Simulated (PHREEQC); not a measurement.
Model water analysis in mg/kgw, 20 °C, pH 6.87, pe 11.8: Na 175; K 10.5; Ca 32.6; Mg 8.46; Cl 118; S(6) as SO4 38.8; Alkalinity as HCO3 358; Ba 0.157; Si as SiO2 0.886; Pb 16.8; N(5) as NO3 0.456; Li 0.0762.

Valence states are taken as typed.

All values are PHREEQC results (ion-association model, phreeqc.dat), not measurements.

Question: The ionic strength comes out as 0.0114 mol/kgw. What activity coefficients do Li+, NaSO4-, Mg+2, HCO3-, NO3- get?

Answer: Li+ 0.90, NaSO4- 0.90, Mg+2 0.66, HCO3- 0.90, NO3- 0.89.

Precipitation was switched off in this run. Saturation is exceeded, for instance for Cerussite, Barite; the values hold only as long as no solid forms. Species that the database lacks are ignored.
